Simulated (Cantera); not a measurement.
Feed: 1 mol CHF3, 0.085 mol Si, 0.26 mol H2, held at 1173 K and 0.0240 Torr.

Method: chemical equilibrium by Gibbs-energy minimisation in Cantera with the NASA 1993 tables (ideal gas, pure condensed phases). Candidate condensed phases: C, C6H6, C7H8, C8H18, Si, SiC; 113 gas species. Gases not in the tables: C2F6 and larger saturated fluorocarbons. Rates play no part.

Base state: HF 0.804, CF4 0.151, SiF4 0.0450 (mole fractions); condensed: C(graphite).

What changes in the equilibrium state with this change: temperature from 1173 K to 1898 K?


```json
[
 {"species": "HF", "before": "0.804", "after": "0.606"},
 {"species": "F", "before": "2.45e-6", "after": "0.281"},
 {"species": "CF2", "before": "5.54e-6", "after": "0.0703"},
 {"species": "CF4", "before": "0.151", "after": "0.00757"},
 {"species": "SiF4", "before": "0.0450", "after": "0.0339"},
 {"species": "CF", "before": "<1e-9", "after": "0.000766"},
 {"species": "SiF3", "before": "<1e-9", "after": "1.63e-5"},
 {"species": "H", "before": "<1e-9", "after": "1.09e-5"},
 {"species": "CF3", "before": "6.26e-7", "after": "0.000479"},
 {"species": "C(graphite), mol", "before": "0.715", "after": "0.801"}
]
```
The tables' values for SiF3 are old estimates; treat these amounts as uncertain.
